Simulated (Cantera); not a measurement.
Input: 1 mol SiC, a varied amount of O2, 36 mol H2, at 1.10e-5 bar.

Method: chemical equilibrium by Gibbs-energy minimisation in Cantera with the NASA 1993 tables (ideal gas, pure condensed phases). Candidate condensed phases: C, C6H6, C7H8, C8H18, H2O, Si, SiC, SiO2; 123 gas species. The tables hold silica as quartz up to 1696 K and as liquid above; real silica turns to tridymite and cristobalite and melts near 1996 K. Rates play no part.

Stable condensed phases, one row left out:

```
T in K \ n(O2) in mol
         0.33 0.42 0.52 0.66 0.82    1  1.3  1.6    2
   1775     A    A    A    B    B    B    B    B    B
   1725     A    A    A    A    B    B    B    B    B
   1625     A    A    A    A    A    B    B    B    B
   1575     A    A    A    A    A    B    B    B    C
   1525     A    A    A    A    A    B    C    C    C
   1475     A    A    A    A    A    B    C    C    C
   1425     A    A    A    A    A    B    C    C    C
   1375     A    A    A    A    A    B    C    C    C
   1325     A    A    A    A    A    B    C    C    C
```

A: SiC; B: gas only; C: SiO2.

**Question.** Give the row for 1675 K.

**Answer.** 0.33: SiC; 0.42: SiC; 0.52: SiC; 0.66: SiC; 0.82: SiC; 1: gas only; 1.3: gas only; 1.6: gas only; 2: gas only.
